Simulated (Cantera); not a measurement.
A perfectly stirred reactor is fed with C2H4 : O2 : N2 = 1 : 3.75 : 14.1 (molar parts), equivalence ratio 0.80, at 10.0 bar; it is adiabatic with a 600 K inlet, and is followed from long to short residence time, starting on the burning branch (τ in s: 0.2, 0.095, 0.047, 0.023, 0.011, 0.0054, 0.0027, 0.0013, 0.00063, 0.00031, 0.00015, 7.4e-05, 3.6e-05).

Model: GRI-Mech 3.0 (53 species, 325 reactions), integrated in Cantera. GRI-Mech 3.0 was tuned for natural gas; its chemistry of ethylene as a main component is partial and can be far from experiment.

Problem. What does this change do: C2H4 1 to 1.4 parts?

Solution. 
```
quantity                                                                          before                                   after
------------------------------------------------  --------------------------------------  --------------------------------------
blow-out, bracketed by the residence times tried  burning at 36.0 µs, the shortest tried  burning at 36.0 µs, the shortest tried
x(C2H4) at τ = 0.200 s                                                           7.90e-8                                 4.80e-8
x(O2) at τ = 0.200 s                                                              0.0370                                 0.00196
x(C2H6) at τ = 0.200 s                                                            <1e-12                                  <1e-12
x(H2O) at τ = 0.200 s                                                              0.103                                   0.130
x(H) at τ = 0.200 s                                                             0.000108                                 0.00121
x(C2H4) at τ = 2.70 ms                                                           5.00e-6                                 3.15e-6
x(O2) at τ = 2.70 ms                                                              0.0401                                 0.00276
x(C2H6) at τ = 2.70 ms                                                          2.90e-12                                8.34e-12
x(H2O) at τ = 2.70 ms                                                              0.103                                   0.129
x(H) at τ = 2.70 ms                                                             0.000154                                 0.00144
```
